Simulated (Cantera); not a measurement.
Cantera run:

```python
import numpy as np
import cantera as ct

gas_names = [...]  # 148 gases of nasa_gas.yaml made of Al, C, H, N, O
cond_names = """
    AL(cr) AL(L) ALN(s) AL2O3(a) AL2O3(L) C(gr) C6H6(L) C7H8(L) C8H18(L),n-octa H2O(s) H2O(L)
""".split()


# ... load() reads the species with a 1 bar reference pressure and builds the phases ...
atoms = {
    'Al(CH3)3': {'AL': 1, 'C': 3, 'H': 9},
    'N2O': {'N': 2, 'O': 1},
    'H2': {'H': 2},
}
top_T = {'ALN(s)': 2750, 'C(gr)': 4500}  # K; cautious upper limits of use, not melting points


# ... equilibrate(T, P, feed) seeds the gas with the atoms and calls Mixture.equilibrate('TP', solver="vcs", rtol=1e-11, max_steps=5000) ...
results = []
P = 11  # Pa
for T in [823, 923, 1023, 1123, 1223, 1323, 1423, 1523, 1623, 1723, 1823, 1923, 2023, 2123]:
    for m in [1.4, 1.9, 2.4, 2.9, 3.4, 3.9, 4.4, 4.8, 5.3, 5.8]:
        feed = {'Al(CH3)3': 1, 'N2O': m, 'H2': 53}  # mol
        mix = equilibrate(T, P, feed)
        results.append((T, P, feed, dict(zip(mix.species_names, mix.species_moles))))

for T, P, feed, n in results:
    print(f"{T:7g} {feed['N2O']:10.4g}  " + (" + ".join(c for c in cond_names if n.get(c, 0) > 1e-12) or "gas only"))
```

Output:

```
    823        1.4  ALN(s) + AL2O3(a) + C(gr)
    823        1.9  AL2O3(a) + C(gr)
    823        2.4  AL2O3(a) + C(gr)
    823        2.9  AL2O3(a) + C(gr)
    823        3.4  AL2O3(a) + C(gr)
    823        3.9  AL2O3(a) + C(gr)
    823        4.4  AL2O3(a) + C(gr)
    823        4.8  AL2O3(a)
    823        5.3  AL2O3(a)
    823        5.8  AL2O3(a)
    923        1.4  ALN(s) + AL2O3(a) + C(gr)
    923        1.9  AL2O3(a) + C(gr)
    923        2.4  AL2O3(a) + C(gr)
    923        2.9  AL2O3(a) + C(gr)
    923        3.4  AL2O3(a) + C(gr)
    923        3.9  AL2O3(a) + C(gr)
    923        4.4  AL2O3(a) + C(gr)
    923        4.8  AL2O3(a)
    923        5.3  AL2O3(a)
    923        5.8  AL2O3(a)
   1023        1.4  ALN(s) + AL2O3(a) + C(gr)
   1023        1.9  AL2O3(a) + C(gr)
   1023        2.4  AL2O3(a) + C(gr)
   1023        2.9  AL2O3(a) + C(gr)
   1023        3.4  AL2O3(a) + C(gr)
   1023        3.9  AL2O3(a) + C(gr)
   1023        4.4  AL2O3(a) + C(gr)
   1023        4.8  AL2O3(a)
   1023        5.3  AL2O3(a)
   1023        5.8  AL2O3(a)
   1123        1.4  ALN(s) + AL2O3(a) + C(gr)
   1123        1.9  AL2O3(a) + C(gr)
   1123        2.4  AL2O3(a) + C(gr)
   1123        2.9  AL2O3(a) + C(gr)
   1123        3.4  AL2O3(a) + C(gr)
   1123        3.9  AL2O3(a) + C(gr)
   1123        4.4  AL2O3(a) + C(gr)
   1123        4.8  AL2O3(a)
   1123        5.3  AL2O3(a)
   1123        5.8  AL2O3(a)
   1223        1.4  ALN(s) + C(gr)
   1223        1.9  ALN(s) + AL2O3(a) + C(gr)
   1223        2.4  ALN(s) + AL2O3(a) + C(gr)
   1223        2.9  ALN(s) + AL2O3(a) + C(gr)
   1223        3.4  ALN(s) + AL2O3(a) + C(gr)
   1223        3.9  ALN(s) + AL2O3(a) + C(gr)
   1223        4.4  AL2O3(a) + C(gr)
   1223        4.8  AL2O3(a)
   1223        5.3  AL2O3(a)
   1223        5.8  AL2O3(a)
   1323        1.4  ALN(s) + C(gr)
   1323        1.9  ALN(s) + C(gr)
   1323        2.4  ALN(s) + C(gr)
   1323        2.9  ALN(s) + C(gr)
   1323        3.4  ALN(s) + AL2O3(a)
   1323        3.9  ALN(s) + AL2O3(a)
   1323        4.4  ALN(s) + AL2O3(a)
   1323        4.8  AL2O3(a)
   1323        5.3  AL2O3(a)
   1323        5.8  AL2O3(a)
   1423        1.4  ALN(s) + C(gr)
   1423        1.9  ALN(s) + C(gr)
   1423        2.4  ALN(s) + C(gr)
   1423        2.9  ALN(s) + C(gr)
   1423        3.4  ALN(s) + AL2O3(a)
   1423        3.9  ALN(s) + AL2O3(a)
   1423        4.4  ALN(s) + AL2O3(a)
   1423        4.8  AL2O3(a)
   1423        5.3  AL2O3(a)
   1423        5.8  AL2O3(a)
   1523        1.4  ALN(s) + C(gr)
   1523        1.9  ALN(s) + C(gr)
   1523        2.4  ALN(s) + C(gr)
   1523        2.9  ALN(s) + C(gr)
   1523        3.4  ALN(s) + AL2O3(a)
   1523        3.9  ALN(s) + AL2O3(a)
   1523        4.4  ALN(s) + AL2O3(a)
   1523        4.8  AL2O3(a)
   1523        5.3  AL2O3(a)
   1523        5.8  AL2O3(a)
   1623        1.4  C(gr)
   1623        1.9  ALN(s) + C(gr)
   1623        2.4  ALN(s) + C(gr)
   1623        2.9  ALN(s) + C(gr)
   1623        3.4  AL2O3(a)
   1623        3.9  AL2O3(a)
   1623        4.4  AL2O3(a)
   1623        4.8  AL2O3(a)
   1623        5.3  AL2O3(a)
   1623        5.8  AL2O3(a)
   1723        1.4  C(gr)
   1723        1.9  C(gr)
   1723        2.4  C(gr)
   1723        2.9  C(gr)
   1723        3.4  AL2O3(a)
   1723        3.9  AL2O3(a)
   1723        4.4  AL2O3(a)
   1723        4.8  AL2O3(a)
   1723        5.3  AL2O3(a)
   1723        5.8  AL2O3(a)
   1823        1.4  C(gr)
   1823        1.9  C(gr)
   1823        2.4  C(gr)
   1823        2.9  gas only
   1823        3.4  AL2O3(a)
   1823        3.9  AL2O3(a)
   1823        4.4  AL2O3(a)
   1823        4.8  AL2O3(a)
   1823        5.3  AL2O3(a)
   1823        5.8  AL2O3(a)
   1923        1.4  C(gr)
   1923        1.9  C(gr)
   1923        2.4  C(gr)
   1923        2.9  gas only
   1923        3.4  AL2O3(a)
   1923        3.9  AL2O3(a)
   1923        4.4  AL2O3(a)
   1923        4.8  AL2O3(a)
   1923        5.3  AL2O3(a)
   1923        5.8  AL2O3(a)
   2023        1.4  C(gr)
   2023        1.9  C(gr)
   2023        2.4  C(gr)
   2023        2.9  gas only
   2023        3.4  AL2O3(a)
   2023        3.9  AL2O3(a)
   2023        4.4  AL2O3(a)
   2023        4.8  AL2O3(a)
   2023        5.3  AL2O3(a)
   2023        5.8  AL2O3(a)
   2123        1.4  C(gr)
   2123        1.9  C(gr)
   2123        2.4  C(gr)
   2123        2.9  gas only
   2123        3.4  gas only
   2123        3.9  AL2O3(a)
   2123        4.4  AL2O3(a)
   2123        4.8  AL2O3(a)
   2123        5.3  AL2O3(a)
   2123        5.8  AL2O3(a)
```

Equilibrium computed with Cantera from the NASA thermochemical tables; the gas is ideal and each condensed phase is pure. The feed counts by its element totals alone. Mutual solubility and eutectic melting of coexisting phases are not modelled. Condensed phases not in the tables: aluminium oxynitride.
